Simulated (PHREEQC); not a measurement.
PHREEQC input (ion-association model, phreeqc.dat):

```
SOLUTION 1
  temp 25
  units mol/kgw
  pH 7 charge
  F 0.076162
  N(-3) 8.1e-05
  Cl 0.0069
  C(4) 1 CO2(g) -3.5
END
```

Output:

```
Initial solution 1.

-----------------------------Solution composition------------------------------

	Elements           Molality       Moles

	C(4)              1.073e-05   1.073e-05  Equilibrium with CO2(g)
	Cl                6.900e-03   6.900e-03
	F                 7.616e-02   7.616e-02
	N(-3)             8.100e-05   8.100e-05

----------------------------Description of solution----------------------------

                                       pH  =   1.943      Charge balance
                                       pe  =   4.000
    Specific Conductance (µS/cm,  25°C)  = 4793
                        Density (g/cm³)  =   0.99781
                               Volume (L)  =   1.00398
                        Activity of water  =   0.998
                 Ionic strength (mol/kgw)  =   1.267e-02
                       Mass of water (kg)  =   1.000e+00
                 Total alkalinity (eq/kg)  =  -8.298e-02
                       Total CO2 (mol/kg)  =   1.073e-05
                       Temperature (°C)  =  25.00
                  Electrical balance (eq)  =  -7.249e-11
 Percent error, 100*(Cat-|An|)/(Cat+|An|)  =  -0.00
                               Iterations  =  16
                                  Total H  = 1.110957e+02
                                  Total O  = 5.550624e+01

----------------------------Distribution of species----------------------------

                                               Log       Log       Log    mole V
   Species          Molality    Activity  Molality  Activity     Gamma  cm³/mol

   H+              1.259e-02   1.140e-02    -1.900    -1.943    -0.043      0.00
   OH-             9.963e-13   8.863e-13   -12.002   -12.052    -0.051     -4.02
   H2O             5.551e+01   9.984e-01     1.744    -0.001     0.000     18.07
C(4)          1.073e-05
   CO2             1.073e-05   1.076e-05    -4.969    -4.968     0.001     34.43
   HCO3-           4.679e-10   4.191e-10    -9.330    -9.378    -0.048     24.79
   (CO2)2          2.119e-12   2.125e-12   -11.674   -11.673     0.001     68.87
   CO3-2           2.678e-18   1.724e-18   -17.572   -17.764    -0.191     -4.96
Cl            6.900e-03
   Cl-             6.900e-03   6.144e-03    -2.161    -2.212    -0.050     18.15
F             7.616e-02
   HF              6.918e-02   6.938e-02    -1.160    -1.159     0.001     12.50
   F-              4.561e-03   4.057e-03    -2.341    -2.392    -0.051     -1.24
   HF2-            1.211e-03   1.080e-03    -2.917    -2.967    -0.050     22.14
H(0)          1.835e-15
   H2              9.177e-16   9.204e-16   -15.037   -15.036     0.001     28.61
N(-3)         8.100e-05
   NH4+            8.100e-05   7.177e-05    -4.092    -4.144    -0.053     18.03
   NH3             3.576e-12   3.587e-12   -11.447   -11.445     0.001     24.42
O(0)          0.000e+00
   O2              0.000e+00   0.000e+00   -62.311   -62.309     0.001     30.40

------------------------------Saturation indices-------------------------------

  Phase               SI** log IAP   log K(298 K,   1 atm)

  CO2(g)           -3.50     -4.97   -1.47  CO2	 Pressure   0.0 atm, phi 1.000
  H2(g)           -11.93    -15.04   -3.10  H2
  H2O(g)           -1.50     -0.00    1.50  H2O
  NH3(g)          -13.24    -11.45    1.80  NH3
  O2(g)           -59.42    -62.31   -2.89  O2

**For a gas, SI = log10(fugacity). Fugacity = pressure * phi / 1 atm.
  For ideal gases, phi = 1.
```

This is a speciation only: nothing precipitates in the calculation. Species that the database lacks are ignored. Rows of some solids may be left out of the saturation table. The pe isn't typed and stays at its default of 4, so the indices of metals, sulfur and redox gases mean little. The printed conductance leaves out ions that have no diffusion coefficient in the database.
